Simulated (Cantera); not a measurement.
Source: NASA polynomial tables (part measured, part estimated), evaluated in Cantera. Values are per mole of reaction as written; species without (g) are pure solids or liquids, kept so even where they would boil at 1 bar. NbO: taken at fixed stoichiometry.

Problem. Between 300 and 900 K, where is each reaction favourable under standard conditions?
- 3 Nb + 2 O3(g) → 3 NbO2
- H2O2(g) + NbO → NbO2(g) + H2O(g)

Solution. 
- 3 Nb + 2 O3(g) → 3 NbO2: ΔG° is -2541 kJ at 300 K and -2299 kJ at 900 K; it stays negative (K > 1). ΔH° is -2646 kJ and ΔS° -386 J/K at 900 K.
- H2O2(g) + NbO → NbO2(g) + H2O(g): ΔG° is 60 kJ at 300 K and -45 kJ at 900 K; it changes sign between 300 and 800 K. ΔH° is 107 kJ and ΔS° 169 J/K at 900 K.
